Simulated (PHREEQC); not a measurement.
A made-up water analysis in mmol/kgw, 25 °C, pH 6.62, pe 9.1:

```
constituent           mmol/kgw
--------------------  --------
Na                       0.541
K                        0.183
Ca                         1.1
Mg                       0.475
Cl                       0.473
S(6)                      0.11
Alkalinity (meq/kgw)      3.23
Ba                        0.01
```

Cl is adjusted to close the charge balance.
Valence states are taken as typed.

Model: ion-association model, phreeqc.dat, run in PHREEQC.

Question: The ionic strength comes out as 0.00544 mol/kgw. What activity coefficients do CaHCO3+, Ba+2, HCO3-, K+, SO4-2 get?

Answer: CaHCO3+ 0.93, Ba+2 0.73, HCO3- 0.93, K+ 0.92, SO4-2 0.73.

Precipitation was switched off in this run. The solution is supersaturated, for example in Barite, so a real one may precipitate; this is no full list. Species that the database lacks are ignored.
